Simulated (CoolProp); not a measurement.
A single-stage vapour-compression cycle with the fluid: evaporating at 200.15 K (dew point), condensing at 256.15 K (bubble point), superheat 8 K, subcooling 0 K, compressor efficiency 0.65, no pressure losses. The same conditions are run with several fluids, on thermodynamics alone (safety and materials aside).

Model: reference Helmholtz-energy equation of state of each fluid (hydrogen chloride: Thol 2018; R125: Lemmon 2005; CHF3 (R23): Penoncello 2003; CH3F (R41): Lemmon 2006; hydrogen sulfide: Lemmon 2006), in CoolProp.

| fluid | cooling COP | pressure ratio | discharge temperature (K) | refrigerating effect (kJ/kg) | volumetric capacity (kJ/m³) |
|---|---|---|---|---|---|
| hydrogen chloride | 1.66 | 8.45 | 467.0 | 340 | 1420 |
| R125 | 1.76 | 15.2 | 306.5 | 119 | 208 |
| CHF3 (R23) | 1.65 | 9.21 | 353.9 | 161 | 1140 |
| CH3F (R41) | 1.69 | 9.26 | 403.7 | 367 | 1020 |
| hydrogen sulfide | 1.74 | 11.9 | 467.9 | 457 | 462 |
